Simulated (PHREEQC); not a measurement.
Solution (25 °C): 0.095 mol/kgw NiSO4, 0.00012 mol/kgw NaCl and 0.0029 mol/kgw NiCl2. Closed to the air; pH follows from the charge balance.

Equilibrium calculation in PHREEQC: ion-association model, wateq4f.dat.

Q: Give the saturation index SI = log(IAP/K) of Ni(OH)2 (Ni(OH)2), Morenosite (NiSO4:7H2O), Ni4(OH)6SO4 (Ni4(OH)6SO4), before anything precipitates. Which could form?

A: Ni(OH)2 -0.57; Morenosite -1.27; Ni4(OH)6SO4 -4.92. All of them are undersaturated. (pH 6.01.)
